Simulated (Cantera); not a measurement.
An adiabatic, constant-pressure homogeneous reactor starts with C2H4 : O2 : N2 = 1 : 2.5 : 9.4 (molar parts), equivalence ratio 1.2, at 1448 K and 101000 Pa. Integrator tolerance rtol = 1e-08.

Computed with Cantera and GRI-Mech 3.0 (53 species, 325 reactions). GRI-Mech 3.0 was tuned for natural gas; its chemistry of ethylene as a main component is partial and can be far from experiment.

**Question.** What does this change do: N2 9.4 to 16 parts?

**Answer.** 
```
quantity                                                            before                                    after
---------------------------------  ---------------------------------------  ---------------------------------------
time of steepest temperature rise                                  42.0 µs                                  57.3 µs
temperature at 2.00 s                                               2837 K                                   2614 K
equilibrium temperature                                             2837 K                                   2614 K
x(C2H4) at 2.00 s                    <1e-12 (gas-phase equilibrium <1e-12)    <1e-12 (gas-phase equilibrium <1e-12)
x(O2) at 2.00 s                      0.0118 (gas-phase equilibrium 0.0118)  0.00389 (gas-phase equilibrium 0.00389)
x(H2O) at 2.00 s                       0.103 (gas-phase equilibrium 0.103)    0.0801 (gas-phase equilibrium 0.0801)
x(CO) at 2.00 s                      0.0887 (gas-phase equilibrium 0.0887)    0.0506 (gas-phase equilibrium 0.0506)
x(NO) at 2.00 s                    0.00850 (gas-phase equilibrium 0.00850)  0.00380 (gas-phase equilibrium 0.00380)
```

**Question.** What does this change do: O2 2.5 to 1.1 parts?

**Answer.** 
```json
[
 {"quantity": "time of steepest temperature rise", "before": "42.0 µs", "after": "44.9 µs"},
 {"quantity": "temperature at 2.00 s", "before": "2837 K", "after": "2106 K"},
 {"quantity": "equilibrium temperature", "before": "2837 K", "after": "2106 K"},
 {"quantity": "x(C2H4) at 2.00 s", "before": "<1e-12 (gas-phase equilibrium <1e-12)", "after": "<1e-12 (gas-phase equilibrium <1e-12)"},
 {"quantity": "x(O2) at 2.00 s", "before": "0.0118 (gas-phase equilibrium 0.0118)", "after": "3.06e-9 (gas-phase equilibrium 3.06e-9)"},
 {"quantity": "x(H2O) at 2.00 s", "before": "0.103 (gas-phase equilibrium 0.103)", "after": "0.0122 (gas-phase equilibrium 0.0122)"},
 {"quantity": "x(CO) at 2.00 s", "before": "0.0887 (gas-phase equilibrium 0.0887)", "after": "0.147 (gas-phase equilibrium 0.147)"},
 {"quantity": "x(NO) at 2.00 s", "before": "0.00850 (gas-phase equilibrium 0.00850)", "after": "1.44e-6 (gas-phase equilibrium 1.15e-6)"}
]
```

**Question.** What does this change do: initial temperature 1448 to 1800 K?

**Answer.** 
| quantity | before | after |
|---|---|---|
| time of steepest temperature rise | 42.0 µs | 12.6 µs |
| temperature at 2.00 s | 2837 K | 2947 K |
| equilibrium temperature | 2837 K | 2947 K |
| x(C2H4) at 2.00 s | <1e-12 (gas-phase equilibrium <1e-12) | <1e-12 (gas-phase equilibrium <1e-12) |
| x(O2) at 2.00 s | 0.0118 (gas-phase equilibrium 0.0118) | 0.0153 (gas-phase equilibrium 0.0153) |
| x(H2O) at 2.00 s | 0.103 (gas-phase equilibrium 0.103) | 0.0908 (gas-phase equilibrium 0.0908) |
| x(CO) at 2.00 s | 0.0887 (gas-phase equilibrium 0.0887) | 0.0969 (gas-phase equilibrium 0.0969) |
| x(NO) at 2.00 s | 0.00850 (gas-phase equilibrium 0.00850) | 0.0111 (gas-phase equilibrium 0.0111) |
